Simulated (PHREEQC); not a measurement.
PHREEQC input (ion-association model, phreeqc.dat):

```
SOLUTION 1
  temp 25
  units mol/kgw
  pH 7 charge
  Na 0.2207
  Si 0.00035
END
```

Output (species under 1e-08 mol/kgw left out):

```
Initial solution 1.

-----------------------------Solution composition------------------------------

	Elements           Molality       Moles

	Na                2.207e-01   2.207e-01
	Si                3.500e-04   3.500e-04

----------------------------Description of solution----------------------------

                                       pH  =  13.185      Charge balance
                                       pe  =   4.000
    Specific Conductance (µS/cm,  25°C)  = 42638
                        Density (g/cm³)  =   1.00683
                               Volume (L)  =   1.00201
                        Activity of water  =   0.993
                 Ionic strength (mol/kgw)  =   2.209e-01
                       Mass of water (kg)  =   1.000e+00
                 Total alkalinity (eq/kg)  =   2.207e-01
                       Temperature (°C)  =  25.00
                  Electrical balance (eq)  =  -1.903e-13
 Percent error, 100*(Cat-|An|)/(Cat+|An|)  =  -0.00
                               Iterations  =  12
                                  Total H  = 1.112333e+02
                                  Total O  = 5.572772e+01

----------------------------Distribution of species----------------------------

                                               Log       Log       Log    mole V
   Species          Molality    Activity  Molality  Activity     Gamma  cm³/mol

   OH-             2.201e-01   1.538e-01    -0.657    -0.813    -0.156     -3.45
   H2O             5.551e+01   9.925e-01     1.744    -0.003     0.000     18.07
Na            2.207e-01
   Na+             2.207e-01   1.640e-01    -0.656    -0.785    -0.129     -0.90
Si            3.500e-04
   H2SiO4-2        2.491e-04   7.471e-05    -3.604    -4.127    -0.523     (0)
   H3SiO4-         1.009e-04   7.173e-05    -3.996    -4.144    -0.148     28.39
   H4SiO4          3.020e-08   3.177e-08    -7.520    -7.498     0.022     52.08

------------------------------Saturation indices-------------------------------

  Phase               SI** log IAP   log K(298 K,   1 atm)

  Chalcedony       -3.94     -7.49   -3.55  SiO2
  H2(g)           -34.42    -37.52   -3.10  H2
  H2O(g)           -1.51     -0.00    1.50  H2O
  O2(g)           -14.45    -17.35   -2.89  O2
  Quartz           -3.51     -7.49   -3.98  SiO2
  SiO2(a)          -4.78     -7.49   -2.71  SiO2

**For a gas, SI = log10(fugacity). Fugacity = pressure * phi / 1 atm.
  For ideal gases, phi = 1.
```

This is a speciation only: nothing precipitates in the calculation. Rows of some solids may be left out of the saturation table. The pe isn't typed and stays at its default of 4, so the indices of metals, sulfur and redox gases mean little.
